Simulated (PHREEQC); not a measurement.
Part of a PHREEQC output (ion-association model, phreeqc.dat) (species under 1e-09 mol/kgw left out):

```
Initial solution 1.

-----------------------------Solution composition------------------------------

	Elements           Molality       Moles

	S(6)              6.400e-02   6.400e-02
	Zn                3.800e-02   3.800e-02

----------------------------Description of solution----------------------------

                                       pH  =   1.613      Charge balance
                                       pe  =   4.000
    Specific Conductance (µS/cm,  20°C)  = 12049
                        Density (g/cm³)  =   1.00590
                               Volume (L)  =   1.00277
                        Activity of water  =   0.998
                 Ionic strength (mol/kgw)  =   1.203e-01
                       Mass of water (kg)  =   1.000e+00
                 Total alkalinity (eq/kg)  =  -5.200e-02
                       Temperature (°C)  =  20.00
                  Electrical balance (eq)  =   4.351e-11
 Percent error, 100*(Cat-|An|)/(Cat+|An|)  =   0.00
                               Iterations  =   8
                                  Total H  = 1.110644e+02
                                  Total O  = 5.576222e+01

----------------------------Distribution of species----------------------------

                                               Log       Log       Log    mole V
   Species          Molality    Activity  Molality  Activity     Gamma  cm³/mol

   H+              2.980e-02   2.440e-02    -1.526    -1.613    -0.087      0.00
   H2O             5.551e+01   9.981e-01     1.744    -0.001     0.000     18.05
S(6)          6.400e-02
   SO4-2           2.279e-02   8.046e-03    -1.642    -2.094    -0.452     14.93
   HSO4-           2.220e-02   1.716e-02    -1.654    -1.766    -0.112     40.18
   ZnSO4           1.365e-02   1.403e-02    -1.865    -1.853     0.012     22.58
   Zn(SO4)2-2      2.677e-03   9.544e-04    -2.572    -3.020    -0.448    -15.49
Zn            3.800e-02
   Zn+2            2.167e-02   7.736e-03    -1.664    -2.111    -0.447    -24.32
   ZnSO4           1.365e-02   1.403e-02    -1.865    -1.853     0.012     22.58
   Zn(SO4)2-2      2.677e-03   9.544e-04    -2.572    -3.020    -0.448    -15.49

------------------------------Saturation indices-------------------------------

  Phase               SI** log IAP   log K(293 K,   1 atm)

  H2(g)           -11.27    -14.35   -3.09  H2
  H2O(g)           -1.63     -0.00    1.63  H2O
  O2(g)           -62.46    -65.32   -2.85  O2
  Zn(OH)2(e)      -10.39      1.11   11.50  Zn(OH)2

**For a gas, SI = log10(fugacity). Fugacity = pressure * phi / 1 atm.
  For ideal gases, phi = 1.
```

### Question
What share of the S does its main species hold, and what mean charge does dissolved S carry?

### Answer
SO4-2 holds 36 % of the S; over all its species the charge per S is -1.14.

This is a speciation only: nothing precipitates in the calculation. Rows of some solids may be left out of the saturation table. The pe isn't typed and stays at its default of 4, so the indices of metals, sulfur and redox gases mean little. The printed conductance leaves out ions that have no diffusion coefficient in the database.
